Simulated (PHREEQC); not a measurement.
A solution holds 0.096 mol FeSO4, 0.00034 mol H3AsO4, 0.018 mol NaHCO3 and 0.084 mol NaCl per kg of water, at 25 °C. Closed to the air; pH follows from the charge balance.

Model: ion-association model, wateq4f.dat, run in PHREEQC.

Each row changes one thing in this solution. Precipitation was switched off in this run.

| case | pH | ionic strength (mol/kgw) | Na+ (mol/kgw) | SO4-2 (mol/kgw) | Fe+2 (mol/kgw) | FeSO4 (mol/kgw) | SI of Melanterite (FeSO4:7H2O) | SI of Nahcolite (NaHCO3) |
|---|---|---|---|---|---|---|---|---|
| as made | 6.92 | 0.316 | 0.0952 | 0.0561 | 0.0510 | 0.0333 | -1.50 | -2.94 |
| NaCl from 0.084 to 0.168 mol/kgw | 6.92 | 0.405 | 0.175 | 0.0559 | 0.0540 | 0.0290 | -1.56 | -2.68 |
| NaCl replaced by MnCl2 at the same molality | 6.66 | 0.411 | 0.0171 | 0.0469 | 0.0595 | 0.0265 | -1.60 | -3.89 |
| FeSO4 from 0.096 to 0.0096 mol/kgw | 7.31 | 0.127 | 0.100 | 0.00744 | 0.00535 | 0.000883 | -3.09 | -2.55 |
| temperature from 25 to 30 °C | 6.89 | 0.311 | 0.0952 | 0.0548 | 0.0499 | 0.0345 | -1.59 | -2.98 |
| NaCl replaced by Na2SO4 at the same molality | 6.97 | 0.413 | 0.165 | 0.114 | 0.0420 | 0.0452 | -1.37 | -2.65 |

Some of these states are supersaturated (in Siderite, Rhodochrosite, for instance). The database has no arsenate complexes of Mn.
